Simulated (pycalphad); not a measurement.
Computed with pycalphad from the COST 507 light-alloy database (1999), at 1 atm. The database dates from 1999; later assessments differ in places, in temperatures and in the compounds included. Phase fractions are per mole of atoms.

Task: Give the equilibrium state of Al-2.361N (wt.%) at 1257 °C.

Result: liquid, fraction 0.912, with 0.04 N wt.%; ALN, fraction 0.088, with 34.2 N wt.%.

Task: Give the equilibrium state of Al-2.361N (wt.%) at 537 °C.

Result: 
```
T = 810.00 K, P = 101325 Pa, N = 1 mol of atoms
G = -43367 J/mol, H = -334 J/mol, S = 53.13 J/(mol K)  (SER reference)
chemical potentials (J/mol): Al -30725, N -314825
phase             fraction      x(Al)       x(N)
FCC_A1              0.9110     1.0000      1e-14
ALN                 0.0890     0.5000     0.5000
```

Database names, with the compositions (at.%) that they take in these runs: ALN: Al 50 N 50. FCC_A1 is fcc.
